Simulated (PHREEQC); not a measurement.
Part of a PHREEQC output (ion-association model, phreeqc.dat) (species under 1e-09 mol/kgw left out):

```
Initial solution 1.

-----------------------------Solution composition------------------------------

	Elements           Molality       Moles

	F                 4.200e-02   4.200e-02
	K                 6.000e-02   6.000e-02
	Na                2.100e-02   2.100e-02

----------------------------Description of solution----------------------------

                                       pH  =  13.017      Charge balance
                                       pe  =   4.000
    Specific Conductance (µS/cm,  10°C)  = 8941
                        Density (g/cm³)  =   1.00376
                               Volume (L)  =   1.00053
                        Activity of water  =   0.997
                 Ionic strength (mol/kgw)  =   8.069e-02
                       Mass of water (kg)  =   1.000e+00
                 Total alkalinity (eq/kg)  =   3.900e-02
                       Temperature (°C)  =  10.00
                  Electrical balance (eq)  =  -1.343e-14
 Percent error, 100*(Cat-|An|)/(Cat+|An|)  =  -0.00
                               Iterations  =  11
                                  Total H  = 1.110514e+02
                                  Total O  = 5.554522e+01

----------------------------Distribution of species----------------------------

                                               Log       Log       Log    mole V
   Species          Molality    Activity  Molality  Activity     Gamma  cm³/mol

   OH-             3.900e-02   3.050e-02    -1.409    -1.516    -0.107     -4.72
   H2O             5.551e+01   9.973e-01     1.744    -0.001     0.000     18.02
F             4.200e-02
   F-              4.169e-02   3.260e-02    -1.380    -1.487    -0.107     -1.47
   NaF             3.055e-04   3.113e-04    -3.515    -3.507     0.008      6.55
K             6.000e-02
   K+              6.000e-02   4.705e-02    -1.222    -1.327    -0.106      8.59
Na            2.100e-02
   Na+             2.069e-02   1.659e-02    -1.684    -1.780    -0.096     -2.11
   NaF             3.055e-04   3.113e-04    -3.515    -3.507     0.008      6.55

------------------------------Saturation indices-------------------------------

  Phase               SI** log IAP   log K(283 K,   1 atm)

  H2(g)           -34.06    -37.12   -3.05  H2
  H2O(g)           -1.91     -0.00    1.91  H2O
  O2(g)           -20.48    -23.25   -2.77  O2

**For a gas, SI = log10(fugacity). Fugacity = pressure * phi / 1 atm.
  For ideal gases, phi = 1.
```

**Question.** What share of the Na does its main species hold, and what mean charge does dissolved Na carry?

**Answer.** Na+ holds 99 % of the Na; over all its species the charge per Na is 0.99.

No solid was allowed to form. Complexes and solids missing from the database can't appear. Constants without temperature data keep their 25 °C values here. Rows of some solids may be left out of the saturation table. The pe isn't typed and stays at its default of 4, so the indices of metals, sulfur and redox gases mean little. Solids whose constants lack an enthalpy keep their 25 °C log K in the table.
